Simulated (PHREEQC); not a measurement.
Dissolve 0.037 mol KOH, 0.22 mol NaAlO2 and 0.24 mol K2CO3 per kg of water at 20 °C. Closed to the air; pH follows from the charge balance.

Equilibrium calculation in PHREEQC: ion-association model, wateq4f.dat.

Problem. Give the saturation index SI = log(IAP/K) of Boehmite (AlOOH), Nahcolite (NaHCO3), Al(OH)3(a) (Al(OH)3), Natron (Na2CO3:10H2O), Gibbsite (Al(OH)3), before anything precipitates. Which could form?

Solution. Boehmite +0.90; Nahcolite -4.02; Al(OH)3(a) -1.31; Natron -2.03; Gibbsite +1.43. Supersaturated: Boehmite, Gibbsite. (pH 12.52.)

Caution: at this ionic strength the ion-association model is outside its range; a Pitzer model would be the better tool where its parameters exist.
